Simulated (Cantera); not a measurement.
Predominance diagram of Fe at 650 K against the partial pressures of O2 and H2O (log10, bar). Source: NASA polynomial tables (part measured, part estimated), evaluated in Cantera. Candidates: Fe(α), FeO(s), Fe(OH)2(s), Fe(OH)3(s), Fe2O3(s), Fe3O4(s). Only these pure phases compete in this equilibrium. FeO: taken at fixed stoichiometry.

Question: Which phase is stable at these pairs, and which metal-bearing vapour leads over it? (-9.7, -17.7); (-7.6, -9.7); (-16.1, -1.7); (-16.1, -17.7); (-16.1, -20.3); (-3.3, -4.3); (-26.9, -17.7)

Answer: 
```tsv
log p(O2)	log p(H2O)	phase	chief vapour	log p (bar)
-9.7	-17.7	Fe2O3(s)	Fe(OH)2	-36.1
-7.6	-9.7	Fe2O3(s)	Fe(OH)2	-28.6
-16.1	-1.7	Fe2O3(s)	Fe(OH)2	-18.5
-16.1	-17.7	Fe2O3(s)	Fe(OH)2	-34.5
-16.1	-20.3	Fe2O3(s)	FeO	-36.5
-3.3	-4.3	Fe2O3(s)	Fe(OH)2	-24.3
-26.9	-17.7	Fe3O4(s)	Fe	-31.6
```
